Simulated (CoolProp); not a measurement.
A single-stage vapour-compression cycle with the fluid: evaporating at 286.15 K (dew point), condensing at 318.15 K (bubble point), superheat 5 K, subcooling 8 K, compressor efficiency 0.9, no pressure losses. The same conditions are run with several fluids, on thermodynamics alone (safety and materials aside).

The numbers come from the reference Helmholtz-energy equation of state of each fluid (R1234ze(Z): Akasaka 2019; vinyl chloride: Thol 2022; ammonia: Gao 2020; n-pentane: Thol 2019; neopentane: Lemmon 2006; tetrahydrofuran: Fiedler 2023) in CoolProp.

Rank R1234ze(Z), vinyl chloride, ammonia, n-pentane, neopentane, tetrahydrofuran by cooling COP, highest first.

tetrahydrofuran (7.68), n-pentane (7.57), R1234ze(Z) (7.53), vinyl chloride (7.48), neopentane (7.42), ammonia (7.20)

```csv
fluid,pressure ratio,discharge temperature (K),refrigerating effect (kJ/kg),volumetric capacity (kJ/m³)
R1234ze(Z),2.94,326.3,187,1070
vinyl chloride,2.54,342.4,300,2230
ammonia,2.62,367.8,1110,5820
n-pentane,3.18,319.2,328,428
neopentane,2.71,318.1,266,953
tetrahydrofuran,3.92,340.1,418,156
```

The compression ends wet for: neopentane.
